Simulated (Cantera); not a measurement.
Input (Python, Cantera):

```python
import numpy as np
import cantera as ct

gas = ct.Solution("gri30.yaml")
gas.TPX = 1275, 1100000, {'C2H4': 2.7, 'O2': 7.5, 'N2': 28.2}
reactor = ct.IdealGasConstPressureReactor(gas, energy="on", clone=False)
net = ct.ReactorNet([reactor])
net.rtol, net.atol = 1e-08, 1e-16
show = ['C2H4', 'O2', 'CH2CO', 'CO2', 'H2']
times = np.geomspace(2e-06, 0.4, 15)

steps = ct.SolutionArray(gas, extra=["t"])
rows = []
print(f"{'t/s':>10s}{'T/K':>9s}{'P/Pa':>11s}" + "".join(f"{s:>11s}" for s in show))
for t in times:
    while net.time < t:
        t_next = net.step()
        steps.append(gas.state, t=t_next)
    rows.append([np.interp(t, steps.t, y) for y in (steps.T, steps.P, *steps(*show).X.T)])
    print(f"{t:10.3e}{rows[-1][0]:9.1f}{rows[-1][1]:11.4g}" + "".join(f"{x:11.3e}" for x in rows[-1][2:]))
rate = np.gradient(steps.T, steps.t)
print("integrator steps:", len(steps.t))
if steps.T.max() > steps.T[0] + 200:
    print(f"time of steepest temperature rise: {steps.t[rate.argmax()]:.4e} s")
gas.TPX = 1275, 1100000, {'C2H4': 2.7, 'O2': 7.5, 'N2': 28.2}
gas.equilibrate("HP")
print(f"equilibrium (HP): T = {gas.T:.1f} K  " + "  ".join(f"{s} {gas[s].X[0]:.3e}" for s in show))
```

Result:

```
       t/s      T/K       P/Pa       C2H4         O2      CH2CO        CO2         H2
 2.000e-06   1275.0    1.1e+06  7.031e-02  1.953e-01  5.104e-11  1.950e-16  2.426e-08
 4.783e-06   1275.0    1.1e+06  7.031e-02  1.953e-01  1.723e-10  1.629e-15  5.804e-08
 1.144e-05   1275.0    1.1e+06  7.031e-02  1.953e-01  6.315e-10  1.364e-14  1.389e-07
 2.735e-05   1275.0    1.1e+06  7.031e-02  1.953e-01  3.226e-09  1.432e-13  3.327e-07
 6.540e-05   1275.0    1.1e+06  7.031e-02  1.953e-01  3.816e-08  2.944e-12  8.064e-07
 1.564e-04   1275.4    1.1e+06  7.024e-02  1.952e-01  2.638e-05  1.953e-08  1.155e-05
 3.740e-04   2930.4    1.1e+06  4.998e-21  1.148e-02  2.147e-15  7.816e-02  1.146e-02
 8.944e-04   2926.5    1.1e+06  5.237e-21  1.097e-02  2.191e-15  7.791e-02  1.156e-02
 2.139e-03   2926.4    1.1e+06  5.239e-21  1.097e-02  2.191e-15  7.791e-02  1.156e-02
 5.115e-03   2926.4    1.1e+06  5.239e-21  1.097e-02  2.191e-15  7.791e-02  1.156e-02
 1.223e-02   2926.4    1.1e+06  5.239e-21  1.097e-02  2.191e-15  7.791e-02  1.156e-02
 2.925e-02   2926.4    1.1e+06  5.239e-21  1.097e-02  2.191e-15  7.791e-02  1.156e-02
 6.995e-02   2926.4    1.1e+06  5.239e-21  1.097e-02  2.191e-15  7.791e-02  1.156e-02
 1.673e-01   2926.4    1.1e+06  5.239e-21  1.097e-02  2.191e-15  7.791e-02  1.156e-02
 4.000e-01   2926.4    1.1e+06  5.239e-21  1.097e-02  2.191e-15  7.791e-02  1.156e-02
integrator steps: 1916
time of steepest temperature rise: 1.6980e-04 s
equilibrium (HP): T = 2926.4 K  C2H4 5.657e-21  O2 1.097e-02  CH2CO 2.372e-15  CO2 7.791e-02  H2 1.156e-02
```

Detailed kinetics in Cantera: GRI-Mech 3.0 (53 species, 325 reactions). GRI-Mech 3.0 was tuned for natural gas; its chemistry of ethylene as a main component is partial and can be far from experiment.
